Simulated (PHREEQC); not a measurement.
Synthetic water in mmol/kgw, 65 °C, pH 2.54, pe 12.9: Na 2.95; K 0.157; Ca 0.835; Mg 1.04; Cl 1.72; S(6) 5.6; Sr 0.00306; Zn 0.00135; Ba 0.02.

Cl is adjusted to close the charge balance.
Valence states are taken as typed.

The numbers come from PHREEQC with the ion-association model, phreeqc.dat.

Problem. The ionic strength comes out as 0.0133 mol/kgw. What activity coefficients do Sr+2, NaSO4-, KSO4-, SO4-2, Ca+2 get?

Solution. Sr+2 0.62, NaSO4- 0.89, KSO4- 0.89, SO4-2 0.61, Ca+2 0.62.

This is a speciation only: nothing precipitates in the calculation. Examples of supersaturated solids here: Barite. Others may be too. Species that the database lacks are ignored. Constants without temperature data keep their 25 °C values here.
